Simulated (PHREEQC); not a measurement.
0.61 g of hydrous ferric oxide (600 m²/g; 0.2 weak and 0.005 strong sites per Fe, Dzombak-Morel constants, diffuse double layer) in 1 kg of water with 0.01 mol/kgw of an inert sodium salt and 2e-05 mol H3BO3, 0.0025 mol CdCl2 and 0.0004 mol NiCl2, at 25 °C; the pH is set by adding NaOH or the inert anion's acid. Oxygen is held at 0.21 atm. CO2 from the air is kept out. No solid was allowed to form.

Model: ion-association model, wateq4f.dat, run in PHREEQC.

Q: Predict Cd sorbed (%), Ni sorbed (%), surface charge σ (C/m²) at pH = 3, 6.5, 7, 7.5, 9.

A: 
```json
[
 {"pH": "3", "Cd sorbed (%)": "0.0", "Ni sorbed (%)": "0.0", "surface charge σ (C/m²)": "0.340"},
 {"pH": "6.5", "Cd sorbed (%)": "5.1", "Ni sorbed (%)": "13.0", "surface charge σ (C/m²)": "0.048"},
 {"pH": "7", "Cd sorbed (%)": "11.4", "Ni sorbed (%)": "28.4", "surface charge σ (C/m²)": "0.043"},
 {"pH": "7.5", "Cd sorbed (%)": "17.4", "Ni sorbed (%)": "40.0", "surface charge σ (C/m²)": "0.042"},
 {"pH": "9", "Cd sorbed (%)": "23.1", "Ni sorbed (%)": "48.5", "surface charge σ (C/m²)": "0.040"}
]
```

Along this series the solution becomes supersaturated in solids that the run did not let form, among them Cd(OH)2, Ni(OH)2. Species that the database lacks are ignored. The oxide is taken as insoluble; below pH 4 it would dissolve.
